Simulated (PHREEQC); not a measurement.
PHREEQC input (ion-association model, wateq4f.dat):

```
SOLUTION 1
  temp 25
  units mmol/kgw
  pH 7 charge
  Cl 4.2
  Ni 2.1
  C(4) 1 CO2(g) -3.4
END
```

Output (species under 1e-12 mol/kgw left out):

```
Initial solution 1.

-----------------------------Solution composition------------------------------

	Elements           Molality       Moles

	C(4)              1.644e-05   1.644e-05  Equilibrium with CO2(g)
	Cl                4.200e-03   4.200e-03
	Ni                2.100e-03   2.100e-03

----------------------------Description of solution----------------------------

                                       pH  =   5.513      Charge balance
                                       pe  =   4.000
                        Activity of water  =   1.000
                 Ionic strength (mol/kgw)  =   6.269e-03
                       Mass of water (kg)  =   1.000e+00
                 Total alkalinity (eq/kg)  =   4.137e-12
                       Total CO2 (mol/kg)  =   1.644e-05
                       Temperature (°C)  =  25.00
                  Electrical balance (eq)  =   3.664e-12
 Percent error, 100*(Cat-|An|)/(Cat+|An|)  =   0.00
                               Iterations  =   8
                                  Total H  = 1.110124e+02
                                  Total O  = 5.550625e+01

----------------------------Distribution of species----------------------------

                                               Log       Log       Log    mole V
   Species          Molality    Activity  Molality  Activity     Gamma  cm³/mol

   H+              3.309e-06   3.069e-06    -5.480    -5.513    -0.033      0.00
   OH-             3.552e-09   3.262e-09    -8.449    -8.487    -0.037     (0)
   H2O             5.551e+01   9.999e-01     1.744    -0.000     0.000     18.07
C(4)          1.644e-05
   CO2             1.353e-05   1.355e-05    -4.869    -4.868     0.001     (0)
   HCO3-           2.131e-06   1.964e-06    -5.671    -5.707    -0.035     (0)
   NiHCO3+         4.391e-07   4.038e-07    -6.357    -6.394    -0.036     (0)
   NiCO3           3.309e-07   3.314e-07    -6.480    -6.480     0.001     (0)
   CO3-2           4.160e-11   3.002e-11   -10.381   -10.523    -0.142     (0)
Cl            4.200e-03
   Cl-             4.184e-03   3.843e-03    -2.378    -2.415    -0.037     (0)
   NiCl+           1.563e-05   1.437e-05    -4.806    -4.842    -0.036     (0)
   NiCl2           2.003e-07   2.006e-07    -6.698    -6.698     0.001     (0)
Ni            2.100e-03
   Ni+2            2.083e-03   1.489e-03    -2.681    -2.827    -0.146     (0)
   NiCl+           1.563e-05   1.437e-05    -4.806    -4.842    -0.036     (0)
   NiHCO3+         4.391e-07   4.038e-07    -6.357    -6.394    -0.036     (0)
   NiCO3           3.309e-07   3.314e-07    -6.480    -6.480     0.001     (0)
   NiCl2           2.003e-07   2.006e-07    -6.698    -6.698     0.001     (0)
   NiOH+           7.284e-08   6.698e-08    -7.138    -7.174    -0.036     (0)
   Ni(OH)2         1.579e-11   1.581e-11   -10.802   -10.801     0.001     (0)

------------------------------Saturation indices-------------------------------

  Phase               SI** log IAP   log K(298 K,   1 atm)

  Bunsenite        -4.25      8.20   12.45  NiO
  CO2(g)           -3.40     -4.87   -1.47  CO2
  H2(g)           -19.03    -22.18   -3.15  H2
  H2O(g)           -1.51     -0.00    1.51  H2O
  Ni(OH)2          -2.60      8.20   10.80  Ni(OH)2
  O2(g)           -45.14    -48.03   -2.89  O2

**For a gas, SI = log10(fugacity). Fugacity = pressure * phi / 1 atm.
  For ideal gases, phi = 1.
```

Precipitation was switched off in this run. Rows of some solids may be left out of the saturation table. The pe isn't typed and stays at its default of 4, so the indices of metals, sulfur and redox gases mean little.
